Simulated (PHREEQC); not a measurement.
0.038 g of hydrous ferric oxide (600 m²/g; 0.2 weak and 0.005 strong sites per Fe, Dzombak-Morel constants, diffuse double layer) in 1 kg of water with 0.01 mol/kgw of an inert sodium salt and 8.6e-08 mol/kgw NaAsO2, at 25 °C; the pH is set by adding NaOH or the inert anion's acid. The system is closed to oxygen. The system is closed to CO2. No solid was allowed to form.

The series has 17 steps of pH, from 4 to 12.

Model: ion-association model, wateq4f.dat, run in PHREEQC.

Question: Near which pH is half of the As sorbed, and on which side is more sorbed?

Answer: Near pH 10.3, with more sorbed at lower pH.

Complexes and solids missing from the database can't appear.
